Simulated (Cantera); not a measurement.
A counterflow diffusion flame at 1.01 bar, nozzles 20 mm apart: fuel side C2H6 = 1 (molar parts) at 450 K, oxidiser side O2 : N2 = 0.21 : 0.79 (molar parts) at 425 K, fuel mass flux 1.1 times the oxidiser's; mixture-averaged transport, no radiation.

Cantera simulation using GRI-Mech 3.0 (53 species, 325 reactions); the numbers are that mechanism's predictions, not measurements. GRI-Mech 3.0 has no aromatics or soot, which form on the fuel side of real flames. The maximum strain rate includes the flame's own expansion and is several times the mean.

x: mole fraction; the columns are a selection and need not sum to one.

```tsv
oxidiser flux (kg/m²/s)	max strain (1/s)	mean strain (1/s)	T max (K)	peak x OH	peak x H	peak x NO	peak x CO	peak x C2H2
0.25	209	32.0	2073	0.00773	0.00450	0.000252	0.0621	0.0403
0.35	282	44.8	2051	0.00768	0.00480	0.000235	0.0619	0.0385
0.49	381	62.7	2031	0.00762	0.00510	0.000217	0.0617	0.0366
0.68	512	87.0	2015	0.00758	0.00540	0.000199	0.0617	0.0349
0.95	690	122	1994	0.00743	0.00566	0.000176	0.0618	0.0328
1.3	914	166	1973	0.00723	0.00586	0.000153	0.0620	0.0307
1.8	1220	230	1948	0.00692	0.00599	0.000127	0.0627	…
2.6	1700	333	1914	0.00641	0.00599	9.48e-5	0.0639	…
3.6	2270	461	1878	0.00581	0.00580	6.60e-5	0.0658	…
4.9	2980	627	1830	0.00496	0.00528	3.82e-5	0.0683	…
```

Task: Some entries are withheld; supply them.

Result: 
- 1.8, peak x C2H2: 0.0282
- 2.6, peak x C2H2: 0.0247
- 3.6, peak x C2H2: 0.0210
- 4.9, peak x C2H2: 0.0164
